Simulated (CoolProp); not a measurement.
The fluid at 293.15 K and 1.45 MPa is compressed adiabatically to 4.11 MPa with isentropic efficiency 0.6. The same conditions are run with several fluids, on thermodynamics alone (safety and materials aside).

The numbers come from the reference Helmholtz-energy equation of state of each fluid (R13: Platzer 1990; CH3F (R41): Lemmon 2006; CHF3 (R23): Penoncello 2003; ethylene: Smukala 2000; nitrous oxide: Lemmon 2006) in CoolProp. The equations of Platzer and Polt are older, rougher fits.

### Question
Rank R13, CH3F (R41), CHF3 (R23), ethylene, nitrous oxide by work (kJ/kg), highest first.

### Answer
ethylene (150), CH3F (R41) (119), nitrous oxide (97.6), CHF3 (R23) (56.3), R13 (34.8)

| fluid | final temperature (K) | final phase | final density (kg/m³) |
|---|---|---|---|
| R13 | 361.0 | supercritical | 182 |
| CH3F (R41) | 401.8 | gas | 47.9 |
| CHF3 (R23) | 376.7 | gas | 107 |
| ethylene | 391.6 | gas | 39.1 |
| nitrous oxide | 406.4 | gas | 58.2 |
